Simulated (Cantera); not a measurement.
Input (Python, Cantera) and output of one run.

```python
import numpy as np
import cantera as ct

gas_names = """
    O2 S2
""".split()
cond_names = """
    Fe(c) FeO(s) FeS(c) Fe2O3(s) Fe3O4(s)
""".split()


def load(file, names, dense=False):
    # The tables refer to 1 bar. Condensed volumes are neglected.
    table = {s.name: s for s in ct.Species.list_from_file(file)}
    out = []
    for n in names:
        d = dict(table[n].input_data)
        d["thermo"] = dict(d["thermo"], **{"reference-pressure": 1e5})
        if dense:
            d["equation-of-state"] = {"model": "constant-volume", "density": "1e6 g/cm^3"}
        out.append(ct.Species.from_dict(d))
    return out


species = {s.name: s for s in load("nasa_gas.yaml", gas_names) + load("nasa_condensed.yaml", cond_names)}
T = 1450
g = {n: (s.thermo.h(T) - T * s.thermo.s(T)) / (ct.gas_constant * T * np.log(10)) for n, s in species.items()}
valid = cond_names  # the entries whose range holds T


def stable(la, lb):
    # potentials (over RT ln 10) of the two non-metals from log10 p(O2) and log10 p(S2) in bar
    mu = {}
    mu["O"] = (g["O2"] + la) / 2
    mu["S"] = (g["S2"] + lb) / 2
    cost = {}
    for n in valid:
        c = species[n].composition
        cost[n] = (g[n] - sum(c.get(e, 0) * m for e, m in mu.items())) / c["Fe"]
    return min(cost, key=cost.get)


results = []
for lb in [1, -0.5, -2, -3.5, -5, -6.5, -8, -9.5, -11]:
    row = [stable(la, lb) for la in [-22, -20.8, -19.6, -18.4, -17.2, -15.9, -14.7, -13.5, -12.3, -11.1, -9.9, -8.7, -7.5, -6.3, -5.1, -3.8, -2.6, -1.4, -0.2, 1]]
    results.append(row)
    print(f"{lb:6.1f}  " + " ".join(f"{valid.index(n):x}" for n in row))
print("key: " + ", ".join(f"{i:x} {n}" for i, n in enumerate(valid)))
```

It prints:

```
   1.0  2 2 2 2 2 2 2 2 2 2 2 2 2 4 4 4 3 3 3 3
  -0.5  2 2 2 2 2 2 2 2 2 2 2 2 4 4 4 4 3 3 3 3
  -2.0  2 2 2 2 2 2 2 2 2 2 2 4 4 4 4 4 3 3 3 3
  -3.5  2 2 2 2 2 2 2 2 2 1 1 4 4 4 4 4 3 3 3 3
  -5.0  2 2 2 2 2 2 2 2 1 1 1 4 4 4 4 4 3 3 3 3
  -6.5  0 0 0 0 0 0 0 0 1 1 1 4 4 4 4 4 3 3 3 3
  -8.0  0 0 0 0 0 0 0 0 1 1 1 4 4 4 4 4 3 3 3 3
  -9.5  0 0 0 0 0 0 0 0 1 1 1 4 4 4 4 4 3 3 3 3
 -11.0  0 0 0 0 0 0 0 0 1 1 1 4 4 4 4 4 3 3 3 3
key: 0 Fe(c), 1 FeO(s), 2 FeS(c), 3 Fe2O3(s), 4 Fe3O4(s)
```

Standard-state values (1 bar) from the NASA 1993 polynomials, evaluated with Cantera. FeO, FeS: taken at fixed stoichiometry. Part of the grid cannot be reached: there another gas would pass 10 bar, or a non-metal would condense.
